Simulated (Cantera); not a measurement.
What does this Cantera script print?

```python
import numpy as np
import cantera as ct

gas_names = """
    NO2 B2O2 NO
""".split()
cond_names = """
    B(b) B(L)
""".split()


# ... load() reads the species with a 1 bar reference pressure and builds the phases ...
species = {s.name: s for s in load("nasa_gas.yaml", gas_names) + load("nasa_condensed.yaml", cond_names)}
# Each term lists the table entries of one substance; the one whose range holds T is used.
reactions = {
    '2 NO2(g) + 2 B = B2O2(g) + 2 NO(g)':
        [(-2, ['NO2']), (-2, ['B(b)', 'B(L)']), (1, ['B2O2']), (2, ['NO'])],
}


def pick(names, T):
    return next(species[n] for n in names if species[n].thermo.min_temp <= T <= species[n].thermo.max_temp)


results = []
for label, terms in reactions.items():
    print(label)
    print("     T/K   dH/kJ  dS/(J/K)   dG/kJ   log10 K")
    for T in [1300, 1400, 1500, 1600, 1700, 1800, 1900, 2000, 2100, 2200, 2300]:
        used = [(nu, pick(names, T)) for nu, names in terms]
        dH = sum(nu * s.thermo.h(T) for nu, s in used) / 1e6
        dS = sum(nu * s.thermo.s(T) for nu, s in used) / 1e3
        dG = dH - T * dS / 1e3
        logK = -dG * 1e6 / (ct.gas_constant * T * np.log(10))
        results.append((label, T, dH, dS, dG, logK, [s.name for _, s in used]))
        print(f"{T:8g} {dH:8.1f} {dS:8.1f} {dG:8.1f} {logK:8.2f}")
```

It prints:

```
2 NO2(g) + 2 B = B2O2(g) + 2 NO(g)
     T/K   dH/kJ  dS/(J/K)   dG/kJ   log10 K
    1300   -345.8    171.9   -569.3    22.87
    1400   -347.1    170.9   -586.4    21.88
    1500   -348.5    170.0   -603.4    21.01
    1600   -349.9    169.1   -620.4    20.25
    1700   -351.4    168.2   -637.3    19.58
    1800   -352.9    167.3   -654.0    18.98
    1900   -354.6    166.4   -670.7    18.44
    2000   -356.3    165.5   -687.3    17.95
    2100   -358.1    164.6   -703.8    17.51
    2200   -360.0    163.8   -720.2    17.10
    2300   -361.9    162.9   -736.6    16.73
```

Source: NASA polynomial tables (part measured, part estimated), evaluated in Cantera. Condensed species are held in their standard states even where they would react or evaporate.
